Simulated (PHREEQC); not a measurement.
PHREEQC input (ion-association model, phreeqc.dat):

```
SOLUTION 1
  temp 75
  units mol/kgw
  pH 7 charge
  Cl 0.012
  N(-3) 0.012
  K 0.0034
END
```

Output (species under 1e-10 mol/kgw left out):

```
Initial solution 1.

-----------------------------Solution composition------------------------------

	Elements           Molality       Moles

	Cl                1.200e-02   1.200e-02
	K                 3.400e-03   3.400e-03
	N(-3)             1.200e-02   1.200e-02

----------------------------Description of solution----------------------------

                                       pH  =   7.593      Charge balance
                                       pe  =   4.000
    Specific Conductance (µS/cm,  75°C)  = 3915
                        Density (g/cm³)  =   0.97513
                               Volume (L)  =   1.02630
                        Activity of water  =   1.000
                 Ionic strength (mol/kgw)  =   1.201e-02
                       Mass of water (kg)  =   1.000e+00
                 Total alkalinity (eq/kg)  =   3.400e-03
                       Temperature (°C)  =  75.00
                  Electrical balance (eq)  =  -5.854e-15
 Percent error, 100*(Cat-|An|)/(Cat+|An|)  =  -0.00
                               Iterations  =   5
                                  Total H  = 1.110571e+02
                                  Total O  = 5.550623e+01

----------------------------Distribution of species----------------------------

                                               Log       Log       Log    mole V
   Species          Molality    Activity  Molality  Activity     Gamma  cm³/mol

   OH-             9.111e-06   8.031e-06    -5.040    -5.095    -0.055     -4.30
   H+              2.843e-08   2.554e-08    -7.546    -7.593    -0.046      0.00
   H2O             5.551e+01   9.995e-01     1.744    -0.000     0.000     18.48
Cl            1.200e-02
   Cl-             1.200e-02   1.059e-02    -1.921    -1.975    -0.054     17.69
K             3.400e-03
   K+              3.400e-03   2.998e-03    -2.469    -2.523    -0.055      9.99
N(-3)         1.200e-02
   NH4+            8.609e-03   7.557e-03    -2.065    -2.122    -0.057     18.10
   NH3             3.391e-03   3.400e-03    -2.470    -2.468     0.001     24.50

------------------------------Saturation indices-------------------------------

  Phase               SI** log IAP   log K(348 K,   1 atm)

  H2(g)           -23.39    -26.52   -3.13  H2
  H2O(g)           -0.42     -0.00    0.42  H2O
  NH3(g)           -3.40     -2.47    0.93  NH3
  O2(g)           -22.42    -25.52   -3.10  O2
  Sylvite          -5.61     -4.50    1.11  KCl

**For a gas, SI = log10(fugacity). Fugacity = pressure * phi / 1 atm.
  For ideal gases, phi = 1.
```

Precipitation was switched off in this run. Constants without temperature data keep their 25 °C values here. Rows of some solids may be left out of the saturation table. The pe isn't typed and stays at its default of 4, so the indices of metals, sulfur and redox gases mean little. Solids whose constants lack an enthalpy keep their 25 °C log K in the table.
